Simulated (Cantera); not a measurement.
A perfectly stirred reactor is fed with C2H6 : O2 : N2 = 0.0039 : 0.0024 : 1 (molar parts), at 10.0 bar; it is held at 1525 K, and followed from long to short residence time.

Cantera simulation using GRI-Mech 3.0 (53 species, 325 reactions); the numbers are that mechanism's predictions, not measurements. GRI-Mech 3.0 stops at C3 and has no aromatics, soot or wall deposition, so with more carbon than oxygen in the feed, carbon stays in small species such as C2H2 where larger ones or solid carbon would form.

x: mole fraction; the columns are a selection and need not sum to one.

```json
[
 {"τ (s)": "2.6", "x C2H6": "1.98e-6", "x O2": "1.89e-5", "x HO2": "3.85e-9", "x N2O": "1.37e-10", "x NO2": "<1e-12", "x H2O": "0.00198", "x O": "1.42e-10"},
 {"τ (s)": "1.0", "x C2H6": "4.45e-6", "x O2": "4.32e-5", "x HO2": "8.83e-9", "x N2O": "3.23e-10", "x NO2": "1.01e-12", "x H2O": "0.00210", "x O": "3.61e-10"},
 {"τ (s)": "0.42", "x C2H6": "8.81e-6", "x O2": "8.19e-5", "x HO2": "1.78e-8", "x N2O": "6.63e-10", "x NO2": "2.62e-12", "x H2O": "0.00213", "x O": "8.22e-10"},
 {"τ (s)": "0.17", "x C2H6": "1.69e-5", "x O2": "0.000141", "x HO2": "3.56e-8", "x N2O": "1.32e-9", "x NO2": "5.89e-12", "x H2O": "0.00210", "x O": "___"},
 {"τ (s)": "0.068", "x C2H6": "3.08e-5", "x O2": "0.000222", "x HO2": "6.97e-8", "x N2O": "2.48e-9", "x NO2": "1.17e-11", "x H2O": "0.00203", "x O": "___"},
 {"τ (s)": "0.027", "x C2H6": "5.37e-5", "x O2": "0.000327", "x HO2": "1.34e-7", "x N2O": "4.28e-9", "x NO2": "2.14e-11", "x H2O": "0.00192", "x O": "___"},
 {"τ (s)": "0.011", "x C2H6": "8.99e-5", "x O2": "0.000458", "x HO2": "2.44e-7", "x N2O": "6.58e-9", "x NO2": "3.61e-11", "x H2O": "0.00178", "x O": "___"},
 {"τ (s)": "0.0044", "x C2H6": "0.000151", "x O2": "0.000633", "x HO2": "4.32e-7", "x N2O": "9.05e-9", "x NO2": "5.81e-11", "x H2O": "0.00159", "x O": "___"},
 {"τ (s)": "0.0018", "x C2H6": "0.000254", "x O2": "0.000860", "x HO2": "7.19e-7", "x N2O": "1.09e-8", "x NO2": "8.51e-11", "x H2O": "0.00136", "x O": "___"},
 {"τ (s)": "0.00072", "x C2H6": "0.000447", "x O2": "0.00117", "x HO2": "1.14e-6", "x N2O": "1.13e-8", "x NO2": "1.07e-10", "x H2O": "0.00107", "x O": "___"}
]
```

### Question
Fill in the missing entries.

### Answer

- 0.17, x O: 1.88e-9
- 0.068, x O: 4.23e-9
- 0.027, x O: 9.44e-9
- 0.011, x O: 2.04e-8
- 0.0044, x O: 4.40e-8
- 0.0018, x O: 9.06e-8
- 0.00072, x O: 1.78e-7
